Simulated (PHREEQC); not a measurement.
PHREEQC input (ion-association model, wateq4f.dat):

```
SOLUTION 1
  temp 25
  units mmol/kgw
  pH 7 charge
  Cl 1.4
  S(6) 5.23
  Li 0.26
  Fe(3) 3.4
END
```

Output:

```
Initial solution 1.

-----------------------------Solution composition------------------------------

	Elements           Molality       Moles

	Cl                1.400e-03   1.400e-03
	Fe(3)             3.400e-03   3.400e-03
	Li                2.600e-04   2.600e-04
	S(6)              5.230e-03   5.230e-03

----------------------------Description of solution----------------------------

                                       pH  =   2.754      Charge balance
                                       pe  =   4.000
                        Activity of water  =   1.000
                 Ionic strength (mol/kgw)  =   1.084e-02
                       Mass of water (kg)  =   1.000e+00
                 Total alkalinity (eq/kg)  =  -8.200e-03
                       Temperature (°C)  =  25.00
                  Electrical balance (eq)  =   4.592e-11
 Percent error, 100*(Cat-|An|)/(Cat+|An|)  =   0.00
                               Iterations  =  11
                                  Total H  = 1.110156e+02
                                  Total O  = 5.552800e+01

----------------------------Distribution of species----------------------------

                                               Log       Log       Log    mole V
   Species          Molality    Activity  Molality  Activity     Gamma  cm³/mol

   H+              1.936e-03   1.763e-03    -2.713    -2.754    -0.041      0.00
   OH-             6.331e-12   5.676e-12   -11.198   -11.246    -0.047     (0)
   H2O             5.551e+01   9.998e-01     1.744    -0.000     0.000     18.07
Cl            1.400e-03
   Cl-             1.393e-03   1.250e-03    -2.856    -2.903    -0.047     (0)
   FeCl+2          6.519e-06   4.293e-06    -5.186    -5.367    -0.181     (0)
   FeCl2+          2.667e-08   2.397e-08    -7.574    -7.620    -0.046     (0)
   FeCl3           2.988e-12   2.995e-12   -11.525   -11.524     0.001     (0)
Fe(3)         3.400e-03
   FeSO4+          2.260e-03   2.036e-03    -2.646    -2.691    -0.045     (0)
   FeOH+2          6.324e-04   4.165e-04    -3.199    -3.380    -0.181     (0)
   Fe+3            2.639e-04   1.138e-04    -3.579    -3.944    -0.365     (0)
   Fe(OH)2+        8.670e-05   7.820e-05    -4.062    -4.107    -0.045     (0)
   Fe(SO4)2-       8.089e-05   7.269e-05    -4.092    -4.139    -0.046     (0)
   Fe2(OH)2+4      2.583e-05   4.669e-06    -4.588    -5.331    -0.743     (0)
   FeHSO4+2        1.474e-05   9.612e-06    -4.831    -5.017    -0.186     (0)
   FeCl+2          6.519e-06   4.293e-06    -5.186    -5.367    -0.181     (0)
   Fe3(OH)4+5      1.105e-06   7.628e-08    -5.957    -7.118    -1.161     (0)
   FeCl2+          2.667e-08   2.397e-08    -7.574    -7.620    -0.046     (0)
   Fe(OH)3         5.698e-09   5.712e-09    -8.244    -8.243     0.001     (0)
   FeCl3           2.988e-12   2.995e-12   -11.525   -11.524     0.001     (0)
   Fe(OH)4-        3.275e-15   2.954e-15   -14.485   -14.530    -0.045     (0)
H(0)          4.391e-17
   H2              2.196e-17   2.201e-17   -16.658   -16.657     0.001     (0)
Li            2.600e-04
   Li+             2.582e-04   2.332e-04    -3.588    -3.632    -0.044     (0)
   LiSO4-          1.845e-06   1.662e-06    -5.734    -5.779    -0.045     (0)
O(0)          0.000e+00
   O2              0.000e+00   0.000e+00   -59.067   -59.065     0.001     (0)
S(6)          5.230e-03
   SO4-2           2.481e-03   1.632e-03    -2.605    -2.787    -0.182     (0)
   FeSO4+          2.260e-03   2.036e-03    -2.646    -2.691    -0.045     (0)
   HSO4-           3.111e-04   2.798e-04    -3.507    -3.553    -0.046     (0)
   Fe(SO4)2-       8.089e-05   7.269e-05    -4.092    -4.139    -0.046     (0)
   FeHSO4+2        1.474e-05   9.612e-06    -4.831    -5.017    -0.186     (0)
   LiSO4-          1.845e-06   1.662e-06    -5.734    -5.779    -0.045     (0)

------------------------------Saturation indices-------------------------------

  Phase               SI** log IAP   log K(298 K,   1 atm)

  Fe(OH)2.7Cl.3     5.66      2.62   -3.04  Fe(OH)2.7Cl0.3
  Fe(OH)3(a)       -0.57      4.32    4.89  Fe(OH)3
  Goethite          5.32      4.32   -1.00  FeOOH
  H2(g)           -13.51    -16.66   -3.15  H2
  H2O(g)           -1.51     -0.00    1.51  H2O
  Hematite         12.64      8.63   -4.01  Fe2O3
  JarositeH         1.75     -3.64   -5.39  (H3O)Fe3(SO4)2(OH)6
  Maghemite         2.25      8.63    6.39  Fe2O3
  O2(g)           -56.17    -59.07   -2.89  O2

**For a gas, SI = log10(fugacity). Fugacity = pressure * phi / 1 atm.
  For ideal gases, phi = 1.
```

Precipitation was switched off in this run. The solution is supersaturated, for example in Hematite (slow to form), Goethite (slow to form), so a real one may precipitate; this is no full list. Species that the database lacks are ignored. Rows of some solids may be left out of the saturation table. The pe isn't typed and stays at its default of 4, so the indices of metals, sulfur and redox gases mean little.
